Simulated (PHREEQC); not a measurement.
PHREEQC input (Pitzer model, pitzer.dat):

```
SOLUTION 1
  temp 25
  units mol/kgw
  pH 7 charge
  Cl 1.656
  Mn 0.078
  Si 2.6e-05
END
```

Output:

```
Initial solution 1.

-----------------------------Solution composition------------------------------

	Elements           Molality       Moles

	Cl                1.656e+00   1.656e+00
	Mn                7.800e-02   7.800e-02
	Si                2.600e-05   2.600e-05

----------------------------Description of solution----------------------------

                                       pH  =  -0.337      Charge balance
                                       pe  =   4.000
    Specific Conductance (µS/cm,  25°C)  = 362445
                        Density (g/cm³)  =   1.02992
                               Volume (L)  =   1.03358
                        Activity of water  =   0.937
                 Ionic strength (mol/kgw)  =   1.734e+00
                       Mass of water (kg)  =   1.000e+00
                 Total alkalinity (eq/kg)  =  -1.500e+00
                       Temperature (°C)  =  25.00
                  Electrical balance (eq)  =   2.256e-11
 Percent error, 100*(Cat-|An|)/(Cat+|An|)  =   0.00
                               Iterations  =  19
                         Gamma iterations  =   5
                      Osmotic coefficient  =   1.12197
                         Density of water  =   0.99704
                                  Total H  = 1.125125e+02
                                  Total O  = 5.550632e+01

----------------------------Distribution of species----------------------------

                                                    MacInnes  MacInnes
                                MacInnes       Log       Log       Log    mole V
   Species          Molality    Activity  Molality  Activity     Gamma  cm³/mol

   H+              1.500e+00   2.174e+00     0.176     0.337     0.161      0.00
   OH-             2.028e-14   4.361e-15   -13.693   -14.360    -0.667     -1.01
   H2O             5.551e+01   9.367e-01     1.744    -0.028     0.000     18.07
Cl            1.656e+00
   Cl-             1.656e+00   9.574e-01     0.219    -0.019    -0.238     19.21
Mn            7.800e-02
   Mn+2            7.800e-02   3.530e-02    -1.108    -1.452    -0.344    -15.37
Si            2.600e-05
   H4SiO4          2.600e-05   2.600e-05    -4.585    -4.585     0.000     52.08
   H3SiO4-         6.948e-15   1.763e-15   -14.158   -14.754    -0.596     29.19
   H2SiO4-2        7.328e-27   5.516e-29   -26.135   -28.258    -2.123     (0)

------------------------------Saturation indices-------------------------------

  Phase               SI** log IAP   log K(298 K,   1 atm)

  Chalcedony       -0.98     -4.53   -3.55  SiO2
  H2O(g)           -1.53     -0.03    1.50  H2O
  Quartz           -0.55     -4.53   -3.98  SiO2
  SiO2(a)          -1.87     -4.53   -2.66  SiO2

**For a gas, SI = log10(fugacity). Fugacity = pressure * phi / 1 atm.
  For ideal gases, phi = 1.
```

No solid was allowed to form. Species that the database lacks are ignored. In brines, pH and single-ion activities rest on the MacInnes convention. Rows of some solids may be left out of the saturation table. The pe isn't typed and stays at its default of 4, so the indices of metals, sulfur and redox gases mean little.
